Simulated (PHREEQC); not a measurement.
## Sulfide liquor (model solution)

Make-up at 53 °C: 0.004 mol NH4HS, 0.00019 mol NaHCO3 and 0.023 mol MnCl2 per kg of water. Closed to the air; pH follows from the charge balance.

The numbers come from PHREEQC with the ion-association model, wateq4f.dat.

### Question
Give the saturation index SI = log(IAP/K) of MnS(Green) (MnS), Rhodochrosite (MnCO3), before anything precipitates. Which could form?

### Answer
MnS(Green) -0.57; Rhodochrosite +2.18. Supersaturated: Rhodochrosite. (pH 7.46.)

Away from 25 °C the constants follow the database's enthalpies or fits; those with neither stay at their 25 °C values.
